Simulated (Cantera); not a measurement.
A closed system holds: 1 mol acetone, 0.95 mol O₂, 97 mol H₂, at 2798.15 K and 18.0 bar.

Method: chemical equilibrium by Gibbs-energy minimisation in Cantera with the NASA 1993 tables (ideal gas, pure condensed phases). Candidate condensed phases: C, C₆H₆, C₇H₈, C₈H₁₈, H₂O; 110 gas species. The feed counts by its element totals alone. Equilibrium is a limit: real reactors are often held back by kinetics, nucleation or transport.

Base state: H₂ 0.953, CO 0.0279, H 0.0187, C₂H₂ (acetylene) 0.000386, CH₄ 0.000177, CH₃ 5.82e-5, H₂O 5.47e-5 (mole fractions); condensed: gas only.

Problem. What changes in the equilibrium state with this change: temperature from 2798.15 K to 2448.15 K?

Solution. 
```csv
species,before,after
H₂,0.953,0.966
CO,0.0279,0.0281
H,0.0187,0.00462
CH₄,0.000177,0.000482
C₂H₂ (acetylene),0.000386,0.000257
H₂O,5.47e-5,7.71e-5
CH₃,5.82e-5,4.19e-5
```

Problem. What changes in the equilibrium state with this change: acetone replaced by C₂H₆?

Solution. 
```json
[
 {"species": "H₂", "before": "0.953", "after": "0.962"},
 {"species": "H", "before": "0.0187", "after": "0.0188"},
 {"species": "CO", "before": "0.0279", "after": "0.0184"},
 {"species": "H₂O", "before": "5.47e-5", "after": "3.69e-5"},
 {"species": "C₂H₂ (acetylene)", "before": "0.000386", "after": "0.000381"},
 {"species": "CH₄", "before": "0.000177", "after": "0.000179"},
 {"species": "CH₃", "before": "5.82e-5", "after": "5.84e-5"}
]
```
